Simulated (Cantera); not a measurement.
A perfectly stirred reactor is fed with 3.62 % C2H6, 17.8 % O2, 67.0 % N2, 11.6 % H2O, equivalence ratio 0.71, at 2330 Torr; it is adiabatic with a 775 K inlet, and is followed from long to short residence time, starting on the burning branch (τ in s: 0.14, 0.066, 0.031, 0.014, 0.0068, 0.0032, 0.0015, 0.00069, 0.00032, 0.00015, 7.1e-05, 3.3e-05).

Detailed kinetics in Cantera: GRI-Mech 3.0 (53 species, 325 reactions).

One state of this run: T (K) = 2065; x C2H6 = 9.60e-7; x O2 = 0.0506; x H2O = 0.218; x CH3 = 1.77e-6; x H2O2 = 2.43e-7; x C2H = 9.31e-9; x CH2O = 7.72e-7. x: mole fraction; the columns are a selection and need not sum to one.

### Question
Which value of τ (s) does it belong to?
(A) 0.0068
(B) 0.00015
(C) 0.00069
(D) 0.014

### Answer
D, 0.014
